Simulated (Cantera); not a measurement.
What does this Cantera script print?

```python
import numpy as np
import cantera as ct

gas_names = """
    F NF3 N2
""".split()
cond_names = """
    Sr(a) Sr(b) Sr(L) SrF2(s) SrF2(L)
""".split()


def load(file, names, dense=False):
    # The tables refer to 1 bar. Condensed volumes are neglected.
    table = {s.name: s for s in ct.Species.list_from_file(file)}
    out = []
    for n in names:
        d = dict(table[n].input_data)
        d["thermo"] = dict(d["thermo"], **{"reference-pressure": 1e5})
        if dense:
            d["equation-of-state"] = {"model": "constant-volume", "density": "1e6 g/cm^3"}
        out.append(ct.Species.from_dict(d))
    return out


species = {s.name: s for s in load("nasa_gas.yaml", gas_names) + load("nasa_condensed.yaml", cond_names)}
# Each term lists the table entries of one substance; the one whose range holds T is used.
reactions = {
    'Sr + 2 F(g) = SrF2':
        [(-1, ['Sr(a)', 'Sr(b)', 'Sr(L)']), (-2, ['F']), (1, ['SrF2(s)', 'SrF2(L)'])],
    '2 NF3(g) + 3 Sr = N2(g) + 3 SrF2':
        [(-2, ['NF3']), (-3, ['Sr(a)', 'Sr(b)', 'Sr(L)']), (1, ['N2']), (3, ['SrF2(s)', 'SrF2(L)'])],
}


def pick(names, T):
    return next(species[n] for n in names if species[n].thermo.min_temp <= T <= species[n].thermo.max_temp)


results = []
for label, terms in reactions.items():
    print(label)
    print("     T/K   dH/kJ  dS/(J/K)   dG/kJ   log10 K")
    for T in [300, 1173, 1373, 1573, 1773, 1973, 2173]:
        used = [(nu, pick(names, T)) for nu, names in terms]
        dH = sum(nu * s.thermo.h(T) for nu, s in used) / 1e6
        dS = sum(nu * s.thermo.s(T) for nu, s in used) / 1e3
        dG = dH - T * dS / 1e3
        logK = -dG * 1e6 / (ct.gas_constant * T * np.log(10))
        results.append((label, T, dH, dS, dG, logK, [s.name for _, s in used]))
        print(f"{T:8g} {dH:8.1f} {dS:8.1f} {dG:8.1f} {logK:8.2f}")
```

Result:

```
Sr + 2 F(g) = SrF2
     T/K   dH/kJ  dS/(J/K)   dG/kJ   log10 K
     300  -1376.2   -290.1  -1289.1   224.45
    1173  -1379.3   -292.0  -1036.8    46.17
    1373  -1372.6   -286.7   -978.9    37.24
    1573  -1360.9   -278.8   -922.3    30.63
    1773  -1321.6   -256.1   -867.6    25.56
    1973  -1317.6   -253.9   -816.7    21.62
    2173  -1313.5   -251.9   -766.1    18.41
2 NF3(g) + 3 Sr = N2(g) + 3 SrF2
     T/K   dH/kJ  dS/(J/K)   dG/kJ   log10 K
     300  -3388.6   -247.6  -3314.4   577.07
    1173  -3385.7   -224.5  -3122.3   139.04
    1373  -3366.3   -209.4  -3078.7   117.13
    1573  -3332.5   -186.5  -3039.1   100.92
    1773  -3216.5   -119.3  -3004.9    88.53
    1973  -3206.4   -113.9  -2981.6    78.94
    2173  -3196.5   -109.1  -2959.3    71.13
```

Standard-state values (1 bar) from the NASA 1993 polynomials, evaluated with Cantera. Condensed species are held in their standard states even where they would react or evaporate.
